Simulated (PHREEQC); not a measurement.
Brine (model solution)

A solution holds 0.62 mol/kgw MgCl2, at 25 °C. Closed to the air; pH follows from the charge balance.

Model: Pitzer model, pitzer.dat, run in PHREEQC.

Problem. Give the saturation index SI = log(IAP/K) of Bischofite (MgCl2:6H2O), Brucite (Mg(OH)2), before anything precipitates. Which could form?

Solution. Bischofite -5.63; Brucite -5.41. All of them are undersaturated.
